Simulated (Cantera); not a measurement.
Source: NASA polynomial tables (part measured, part estimated), evaluated in Cantera. Values are per mole of reaction as written; species without (g) are pure solids or liquids, kept so even where they would boil at 1 bar.

Cr2O3 + 3 N(g) → 3 NO(g) + 2 Cr

| T (K) | ΔH° (kJ) | ΔS° (J/K) | ΔG° (kJ) | log10 K |
|---|---|---|---|---|
| 1223 | -36.2 | 94.7 | -152.0 | 6.49 |
| 1273 | -37.0 | 94.1 | -156.8 | 6.43 |
| 1323 | (withheld) | (withheld) | (withheld) | (withheld) |
| 1373 | -38.2 | 93.2 | -166.1 | 6.32 |
| 1423 | -38.6 | 92.9 | -170.8 | 6.27 |
| 1473 | (withheld) | (withheld) | (withheld) | (withheld) |
| 1523 | (withheld) | (withheld) | (withheld) | (withheld) |
| 1573 | (withheld) | (withheld) | (withheld) | (withheld) |
| 1623 | -39.5 | 92.3 | -189.3 | 6.09 |

Task: Complete the blanks.

Result: 
- 1323, ΔH° (kJ): -37.6
- 1323, ΔS° (J/K): 93.6
- 1323, ΔG° (kJ): -161.5
- 1323, log10 K: 6.37
- 1473, ΔH° (kJ): -39.0
- 1473, ΔS° (J/K): 92.6
- 1473, ΔG° (kJ): -175.4
- 1473, log10 K: 6.22
- 1523, ΔH° (kJ): -39.3
- 1523, ΔS° (J/K): 92.4
- 1523, ΔG° (kJ): -180.0
- 1523, log10 K: 6.17
- 1573, ΔH° (kJ): -39.5
- 1573, ΔS° (J/K): 92.3
- 1573, ΔG° (kJ): -184.7
- 1573, log10 K: 6.13
